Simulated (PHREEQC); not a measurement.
**Metal-bearing waste water**

Make-up at 25 °C: 0.0029 mol Al2(SO4)3, 0.00014 mol NaHCO3 and 0.28 mol Na2SO4 per kg of water. Closed to the air; pH follows from the charge balance.

Equilibrium calculation in PHREEQC: ion-association model, phreeqc.dat.

### Question
Give the saturation index SI = log(IAP/K) of Al(OH)3(a) (Al(OH)3), Gibbsite (Al(OH)3), before anything precipitates. Which could form?

### Answer
Al(OH)3(a) -0.20; Gibbsite +2.49. Supersaturated: Gibbsite. (pH 5.14.)
